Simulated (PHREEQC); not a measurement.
Dissolve 0.66 mol HF, 0.019 mol (CH3)4NF and 0.001 mol H3PO4 per kg of water at 20 °C. Closed to the air; pH follows from the charge balance.

The numbers come from PHREEQC with the ion-association model, phreeqc.dat.

Each row changes one thing in this solution. No solid was allowed to form.

```
case                                     pH  ionic strength (mol/kgw)  HF (mol/kgw)  HF2- (mol/kgw)  F- (mol/kgw)
-------------------------------------  ----  ------------------------  ------------  --------------  ------------
as made                                1.51                    0.0552         0.586          0.0376        0.0174
temperature from 20 to 65 °C           1.70                    0.0426         0.606          0.0308        0.0116
H3PO4 left out                         1.51                    0.0551         0.586          0.0377           ___
H3PO4 from 0.001 to 0.002 mol/kgw      1.51                    0.0553         0.587          0.0375        0.0174
(CH3)4NF from 0.019 to 0.095 mol/kgw   1.82                     0.114         0.565          0.0764        0.0368
temperature from 20 to 30 °C           1.54                    0.0527         0.590          0.0368        0.0157
diluted 5-fold with water              2.02                    0.0145         0.117         0.00433        0.0101
(CH3)4NF from 0.019 to 0.19 mol/kgw     ___                     0.200         0.520           0.131        0.0689
(CH3)4NF from 0.019 to 0.0171 mol/kgw  1.50                    0.0540         0.587          0.0368        0.0170
```

Problem. Some entries are withheld; supply them.

Solution. 
- H3PO4 left out, F- (mol/kgw): 0.0175
- (CH3)4NF from 0.019 to 0.19 mol/kgw, pH: 2.09

Complexes and solids missing from the database can't appear. (CH3)4N+ isn't in the database: it is added as a free cation with an ion size of 4 Å. At this temperature some constants are extrapolated from 25 °C, and those without enthalpy data are left unchanged.
